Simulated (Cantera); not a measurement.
Charge: 1 mol SiC, 0.02 mol CO₂, 190 mol N₂, held at 2.50e-5 bar.

These are equilibrium values from Cantera (NASA tables, ideal gas, pure condensed phases), not measurements of a reactor. Candidate condensed phases: C, Si, SiC, SiO₂, Si₂N₂O, Si₃N₄; 34 gas species. N₂ is the only nitrogen source here; it is nearly inert below about 1500 K, so the nitride shown seldom forms there in practice. Mutual solubility and eutectic melting of coexisting phases are not modelled. The numbers say what is thermodynamically allowed, not how fast it happens.

x: gas mole fraction; n: condensed amount in mol.

```csv
T (°C),x N₂,x Si,x CO,x SiO,x SiC₂,x Si₂C,x SiN,n SiC(s),n Si₂N₂O(s),n C(graphite)
952,1.000,1.40e-9,0.000175,2.23e-6,<1e-12,<1e-12,3.78e-11,0.987,0.00638,0
1002,1.000,2.50e-8,0.000170,1.70e-5,<1e-12,4.64e-12,4.95e-10,0.988,0.00451,0
1052,1.000,(withheld),0.000158,5.25e-5,<1e-12,(withheld),3.74e-9,0.990,0,0
1102,1.000,1.21e-6,0.000158,5.20e-5,2.21e-12,6.27e-10,1.39e-8,0.990,0,0
1152,1.000,5.13e-6,0.000160,5.00e-5,2.06e-11,4.19e-9,4.62e-8,0.990,0,0
1202,1.000,1.84e-5,0.000167,4.33e-5,1.76e-10,2.30e-8,1.32e-7,0.988,0,0
1252,1.000,5.02e-5,0.000183,2.73e-5,1.58e-9,9.27e-8,2.90e-7,0.985,0,0
1302,1.000,8.78e-5,0.000202,8.40e-6,1.79e-8,2.34e-7,4.16e-7,0.982,0,0
1352,1.000,(withheld),0.000209,(withheld),(withheld),(withheld),4.02e-7,0.980,0,0
1402,1.000,0.000233,0.000210,7.91e-7,1.55e-6,1.21e-6,7.69e-7,0.955,0,0.0246
```

Question: Some entries are withheld; supply them.

Answer: 
- 1052, x Si: 2.50e-7
- 1052, x Si₂C: 7.93e-11
- 1352, x Si: 0.000102
- 1352, x SiO: 1.25e-6
- 1352, x SiC₂: 2.54e-7
- 1352, x Si₂C: 3.85e-7
